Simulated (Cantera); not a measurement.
Source: NASA polynomial tables (part measured, part estimated), evaluated in Cantera. Values are per mole of reaction as written; species without (g) are pure solids or liquids, kept so even where they would boil at 1 bar. VN, VO: taken at fixed stoichiometry.

### Question
Between 1075 and 1750 K, where is each reaction favourable under standard conditions?
- 12 VO2(g) + N2O(g) → 5 V2O5 + 2 VN
- 2 VO + 3 N2(g) → 2 VN + 2 N2O(g)

### Answer
- 12 VO2(g) + N2O(g) → 5 V2O5 + 2 VN: ΔG° is -2789 kJ at 1075 K and -1494 kJ at 1750 K; it stays negative (K > 1). ΔH° is -4721 kJ and ΔS° -1844 J/K at 1750 K.
- 2 VO + 3 N2(g) → 2 VN + 2 N2O(g): ΔG° is 748 kJ at 1075 K and 849 kJ at 1750 K; it stays positive (K < 1). ΔH° is 585 kJ and ΔS° -151 J/K at 1750 K.
